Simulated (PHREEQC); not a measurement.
PHREEQC input (ion-association model, wateq4f.dat):

```
SOLUTION 1
  temp 25
  units mol/kgw
  pH 7 charge
  S(6) 0.48039
  Fe(2) 0.00039
  Mn(2) 0.18
END
```

Output (species under 1e-08 mol/kgw left out):

```
Initial solution 1.

-----------------------------Solution composition------------------------------

	Elements           Molality       Moles

	Fe(2)             3.900e-04   3.900e-04
	Mn(2)             1.800e-01   1.800e-01
	S(6)              4.804e-01   4.804e-01

----------------------------Description of solution----------------------------

                                       pH  =   0.733      Charge balance
                                       pe  =   4.000
                        Activity of water  =   0.986
                 Ionic strength (mol/kgw)  =   6.919e-01
                       Mass of water (kg)  =   1.000e+00
                 Total alkalinity (eq/kg)  =  -6.000e-01
                       Temperature (°C)  =  25.00
                  Electrical balance (eq)  =  -9.437e-16
 Percent error, 100*(Cat-|An|)/(Cat+|An|)  =  -0.00
                               Iterations  =  11
                                  Total H  = 1.116124e+02
                                  Total O  = 5.742778e+01

----------------------------Distribution of species----------------------------

                                               Log       Log       Log    mole V
   Species          Molality    Activity  Molality  Activity     Gamma  cm³/mol

   H+              2.453e-01   1.849e-01    -0.610    -0.733    -0.123      0.00
   H2O             5.551e+01   9.855e-01     1.744    -0.006     0.000     18.07
Fe(2)         3.900e-04
   Fe+2            1.714e-04   3.901e-05    -3.766    -4.409    -0.643     (0)
   FeHSO4+         1.433e-04   1.073e-04    -3.844    -3.969    -0.126     (0)
   FeSO4           7.526e-05   8.825e-05    -4.123    -4.054     0.069     (0)
Mn(2)         1.800e-01
   Mn+2            1.251e-01   2.846e-02    -0.903    -1.546    -0.643     (0)
   MnSO4           5.491e-02   6.440e-02    -1.260    -1.191     0.069     (0)
S(6)          4.804e-01
   HSO4-           3.546e-01   2.288e-01    -0.450    -0.641    -0.190     (0)
   SO4-2           7.070e-02   1.272e-02    -1.151    -1.895    -0.745     (0)
   MnSO4           5.491e-02   6.440e-02    -1.260    -1.191     0.069     (0)
   FeHSO4+         1.433e-04   1.073e-04    -3.844    -3.969    -0.126     (0)
   FeSO4           7.526e-05   8.825e-05    -4.123    -4.054     0.069     (0)

------------------------------Saturation indices-------------------------------

  Phase               SI** log IAP   log K(298 K,   1 atm)

  Birnessite      -34.23      9.37   43.60  MnO2
  H2(g)            -9.47    -12.62   -3.15  H2
  H2O(g)           -1.52     -0.01    1.51  H2O
  Hausmannite     -51.83      9.20   61.03  Mn3O4
  Manganite       -20.70      4.64   25.34  MnOOH
  Melanterite      -4.14     -6.35   -2.21  FeSO4:7H2O
  MnSO4            -6.11     -3.44    2.67  MnSO4
  Nsutite         -33.19      9.37   42.56  MnO2
  O2(g)           -64.27    -67.16   -2.89  O2
  Pyrochroite     -15.29     -0.09   15.20  Mn(OH)2
  Pyrolusite      -32.01      9.37   41.38  MnO2

**For a gas, SI = log10(fugacity). Fugacity = pressure * phi / 1 atm.
  For ideal gases, phi = 1.
```

This is a speciation only: nothing precipitates in the calculation. Rows of some solids may be left out of the saturation table. The pe isn't typed and stays at its default of 4, so the indices of metals, sulfur and redox gases mean little.
